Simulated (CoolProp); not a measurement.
A single-stage vapour-compression cycle with the fluid: evaporating at 260.15 K (dew point), condensing at 300.15 K (bubble point), superheat 5 K, subcooling 5 K, compressor efficiency 0.9, no pressure losses. The same conditions are run with several fluids, on thermodynamics alone (safety and materials aside).

The numbers come from the reference Helmholtz-energy equation of state of each fluid (isopentane: Lemmon 2006; CH3F (R41): Lemmon 2006; CH2F2 (R32): Tillner-Roth 1997; propane: Lemmon 2009; R1234yf: Lemmon 2022; cis-2-butene: Lemmon 2005) in CoolProp.

```json
[
 {"fluid": "isopentane", "cooling COP": "5.24", "pressure ratio": "5.17", "discharge temperature (K)": "304.1", "refrigerating effect (kJ/kg)": "304", "volumetric capacity (kJ/m³)": "192"},
 {"fluid": "CH3F (R41)", "cooling COP": "4.28", "pressure ratio": "2.84", "discharge temperature (K)": "342.9", "refrigerating effect (kJ/kg)": "285", "volumetric capacity (kJ/m³)": "7760"},
 {"fluid": "CH2F2 (R32)", "cooling COP": "4.86", "pressure ratio": "3.40", "discharge temperature (K)": "345.1", "refrigerating effect (kJ/kg)": "278", "volumetric capacity (kJ/m³)": "3860"},
 {"fluid": "propane", "cooling COP": "5.01", "pressure ratio": "3.21", "discharge temperature (K)": "313.9", "refrigerating effect (kJ/kg)": "311", "volumetric capacity (kJ/m³)": "2110"},
 {"fluid": "R1234yf", "cooling COP": "4.93", "pressure ratio": "3.64", "discharge temperature (K)": "305.1", "refrigerating effect (kJ/kg)": "130", "volumetric capacity (kJ/m³)": "1430"},
 {"fluid": "cis-2-butene", "cooling COP": "5.28", "pressure ratio": "4.46", "discharge temperature (K)": "317.6", "refrigerating effect (kJ/kg)": "361", "volumetric capacity (kJ/m³)": "480"}
]
```
